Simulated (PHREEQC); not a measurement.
PHREEQC input (ion-association model, wateq4f.dat):

```
SOLUTION_SPECIES
  PO4-3 + 3H+ = H3PO4  # constants of phreeqc.dat
    -log_k 21.721
    -delta_h -10.1 kJ
SOLUTION 1
  temp 20
  units mol/kgw
  pH 7 charge
  F 0.02064
  Si 0.00044
  P 0.0594
  N(5) 5.4e-05
END
```

Output (species under 1e-12 mol/kgw left out):

```
Initial solution 1.

-----------------------------Solution composition------------------------------

	Elements           Molality       Moles

	F                 2.064e-02   2.064e-02
	N(5)              5.400e-05   5.400e-05
	P                 5.940e-02   5.940e-02
	Si                4.400e-04   4.400e-04

----------------------------Description of solution----------------------------

                                       pH  =   1.742      Charge balance
                                       pe  =   4.000
                        Activity of water  =   0.998
                 Ionic strength (mol/kgw)  =   2.081e-02
                       Mass of water (kg)  =   1.000e+00
                 Total alkalinity (eq/kg)  =  -8.009e-02
                       Temperature (°C)  =  20.00
                  Electrical balance (eq)  =  -1.927e-15
 Percent error, 100*(Cat-|An|)/(Cat+|An|)  =  -0.00
                               Iterations  =  10
                                  Total H  = 1.112096e+02
                                  Total O  = 5.574398e+01

----------------------------Distribution of species----------------------------

                                               Log       Log       Log    mole V
   Species          Molality    Activity  Molality  Activity     Gamma  cm³/mol

   H+              2.037e-02   1.810e-02    -1.691    -1.742    -0.051      0.00
   H2O             5.551e+01   9.983e-01     1.744    -0.001     0.000     18.05
F             2.064e-02
   HF              1.565e-02   1.573e-02    -1.805    -1.803     0.002     (0)
   H2F2            7.665e-04   7.702e-04    -3.115    -3.113     0.002     (0)
   F-              7.314e-04   6.333e-04    -3.136    -3.198    -0.063     (0)
   SiF6-2          4.400e-04   2.555e-04    -3.357    -3.593    -0.236     (0)
   HF2-            4.232e-05   3.664e-05    -4.373    -4.436    -0.063     (0)
N(5)          5.400e-05
   NO3-            5.400e-05   4.661e-05    -4.268    -4.331    -0.064     (0)
P             5.940e-02
   H3PO4           4.074e-02   4.094e-02    -1.390    -1.388     0.002     (0)
   H2PO4-          1.866e-02   1.632e-02    -1.729    -1.787    -0.058     (0)
   HPO4-2          9.368e-08   5.441e-08    -7.028    -7.264    -0.236     (0)
Si            4.400e-04
   SiF6-2          4.400e-04   2.555e-04    -3.357    -3.593    -0.236     (0)
   H4SiO4          1.510e-08   1.517e-08    -7.821    -7.819     0.002     (0)

------------------------------Saturation indices-------------------------------

  Phase               SI** log IAP   log K(293 K,   1 atm)

  Chalcedony       -4.21     -7.82   -3.61  SiO2
  Cristobalite     -4.16     -7.82   -3.66  SiO2
  H2(g)           -11.48    -14.61   -3.13  H2
  H2O(g)           -1.64     -0.00    1.64  H2O
  O2(g)           -61.94    -64.80   -2.85  O2
  Quartz           -3.76     -7.82   -4.06  SiO2
  Silicagel        -4.74     -7.82   -3.07  SiO2
  SiO2(a)          -5.06     -7.82   -2.75  SiO2

**For a gas, SI = log10(fugacity). Fugacity = pressure * phi / 1 atm.
  For ideal gases, phi = 1.
```

Precipitation was switched off in this run. wateq4f.dat counts part of the HF as a dimer, H2F2, which phreeqc.dat doesn't know; its constant is uncertain. H3PO4, which wateq4f.dat lacks, is added to it with the constant of phreeqc.dat. SiF6-2 is the database's only silicon fluoride. Rows of some solids may be left out of the saturation table. The pe isn't typed and stays at its default of 4, so the indices of metals, sulfur and redox gases mean little.
